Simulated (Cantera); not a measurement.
# Silicon oxide and oxynitride deposition: HMDSO + CO2 + N2

Input: 1 mol HMDSO, a varied amount of CO2, 15 mol N2, equilibrated at 13.3 mbar.

Cantera equilibrium calculation (NASA polynomials, part measured and part estimated; ideal gas, pure solids and liquids). Candidate condensed phases: C, C6H6, C7H8, C8H18, H2O, Si, SiC, SiO2, Si2N2O, Si3N4; 151 gas species. The feed counts by its element totals alone. N2 is the only nitrogen source here; it is nearly inert below about 1500 K, so the nitride shown seldom forms there in practice. Mutual solubility and eutectic melting of coexisting phases are not modelled. The tables hold silica as quartz up to 1696 K and as liquid above; real silica turns to tridymite and cristobalite and melts near 1996 K. Equilibrium is a limit: real reactors are often held back by kinetics, nucleation or transport.

Stable condensed phases:

```
T in K \ n(CO2) in mol
         3.4   6 8.6  11  14  16  19  21  24  27  29
   1625    A   A   B   B   B   B   B   B   B   B   B
   1550    C   D   E   B   B   B   B   B   B   B   B
   1475    C   D   E   B   B   B   B   B   B   B   B
   1400    C   D   E   B   B   B   B   B   B   B   B
   1325    C   D   E   B   B   B   B   B   B   B   B
   1250    C   E   F   B   B   B   B   B   B   B   B
   1175    F   F   F   B   B   B   B   B   B   B   B
   1100    F   F   F   B   B   B   B   B   B   B   B
   1025    F   F   F   B   B   B   B   B   B   B   B
    950    F   F   F   B   B   B   B   B   B   B   B
    875    F   F   F   B   B   B   B   B   B   B   B
    800    F   F   F   F   F   F   B   B   B   B   B
```

A: SiC + Si2N2O; B: SiO2; C: C + Si2N2O; D: Si2N2O; E: SiO2 + Si2N2O; F: C + SiO2.
